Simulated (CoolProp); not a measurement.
The fluid at 298.15 K and 0.48 MPa (liquid) is heated at constant pressure to 447.5 K. The same conditions are run with several fluids, on thermodynamics alone (safety and materials aside).

The numbers come from the reference Helmholtz-energy equation of state of each fluid (hexamethyldisiloxane (MM): Thol 2016; isopentane: Lemmon 2006; octamethylcyclotetrasiloxane (D4): Thol 2015; n-undecane: Aleksandrov 2011) in CoolProp.

Problem. Rank hexamethyldisiloxane (MM), isopentane, octamethylcyclotetrasiloxane (D4), n-undecane by heat (kJ/kg), highest first.

Solution. isopentane (638), hexamethyldisiloxane (MM) (466), n-undecane (372), octamethylcyclotetrasiloxane (D4) (272)

```tsv
fluid	final phase	final density (kg/m³)
hexamethyldisiloxane (MM)	gas	25.4
isopentane	gas	9.86
octamethylcyclotetrasiloxane (D4)	liquid	769
n-undecane	liquid	619
```
